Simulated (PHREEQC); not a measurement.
PHREEQC input (ion-association model, wateq4f.dat):

```
SOLUTION 1
  temp 20
  units mmol/kgw
  pH 7 charge
  F 32.2
  N(-3) 5.2
  Cl 0.28
END
```

Output (species under 1e-08 mol/kgw left out):

```
Initial solution 1.

-----------------------------Solution composition------------------------------

	Elements           Molality       Moles

	Cl                2.800e-04   2.800e-04
	F                 3.220e-02   3.220e-02
	N(-3)             5.200e-03   5.200e-03

----------------------------Description of solution----------------------------

                                       pH  =   2.614      Charge balance
                                       pe  =   4.000
                        Activity of water  =   0.999
                 Ionic strength (mol/kgw)  =   7.840e-03
                       Mass of water (kg)  =   1.000e+00
                 Total alkalinity (eq/kg)  =  -2.728e-02
                       Temperature (°C)  =  20.00
                  Electrical balance (eq)  =   5.652e-18
 Percent error, 100*(Cat-|An|)/(Cat+|An|)  =   0.00
                               Iterations  =   8
                                  Total H  = 1.110605e+02
                                  Total O  = 5.550622e+01

----------------------------Distribution of species----------------------------

                                               Log       Log       Log    mole V
   Species          Molality    Activity  Molality  Activity     Gamma  cm³/mol

   H+              2.640e-03   2.433e-03    -2.578    -2.614    -0.036      0.00
   H2O             5.551e+01   9.993e-01     1.744    -0.000     0.000     18.05
Cl            2.800e-04
   Cl-             2.800e-04   2.550e-04    -3.553    -3.593    -0.041     (0)
F             3.220e-02
   HF              2.127e-02   2.131e-02    -1.672    -1.671     0.001     (0)
   F-              7.010e-03   6.384e-03    -2.154    -2.195    -0.041     (0)
   H2F2            1.411e-03   1.414e-03    -2.850    -2.850     0.001     (0)
   HF2-            5.496e-04   5.005e-04    -3.260    -3.301    -0.041     (0)
N(-3)         5.200e-03
   NH4+            5.200e-03   4.743e-03    -2.284    -2.324    -0.040     (0)

------------------------------Saturation indices-------------------------------

  Phase               SI** log IAP   log K(293 K,   1 atm)

  H2(g)           -13.23    -16.36   -3.13  H2
  H2O(g)           -1.64     -0.00    1.64  H2O
  NH3(g)          -10.98     -9.11    1.87  NH3
  O2(g)           -58.46    -61.31   -2.85  O2

**For a gas, SI = log10(fugacity). Fugacity = pressure * phi / 1 atm.
  For ideal gases, phi = 1.
```

Precipitation was switched off in this run. Complexes and solids missing from the database can't appear. wateq4f.dat counts part of the HF as a dimer, H2F2, which phreeqc.dat doesn't know; its constant is uncertain. Rows of some solids may be left out of the saturation table. The pe isn't typed and stays at its default of 4, so the indices of metals, sulfur and redox gases mean little.
